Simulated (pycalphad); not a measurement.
## Effect of Si content in Mn-Si

CALPHAD calculation (pycalphad, COST 507 light-alloy database (1999)), 1 atm. These are 1990s assessments: newer ones move some temperatures and phases. Phase fractions are per mole of atoms.

Task: One of these alloys has its liquidus at 1438 K, its solidus at 1348 K, and holds MN3SI 0.82, MN5SI3 0.18 at 1150 K. Which?
A) Mn-1.7Si (at.%)
B) Mn-10.2Si (at.%)
C) Mn-20.4Si (at.%)
D) Mn-6.8Si (at.%)
E) Mn-13.6Si (at.%)
F) Mn-27.2Si (at.%)

Result: F, Mn-27.2Si (at.%). The others: Mn-1.7Si (at.%), liquidus 1510, solidus 1498; Mn-6.8Si (at.%), liquidus 1462, solidus 1416; Mn-10.2Si (at.%), liquidus 1426, solidus 1367; Mn-13.6Si (at.%), liquidus 1389, solidus 1319; Mn-20.4Si (at.%), liquidus 1319, solidus 1309

Database names, with the compositions (at.%) that they take in these runs: MN3SI: Mn 75 Si 25; MN5SI3: Mn 62 Si 38.
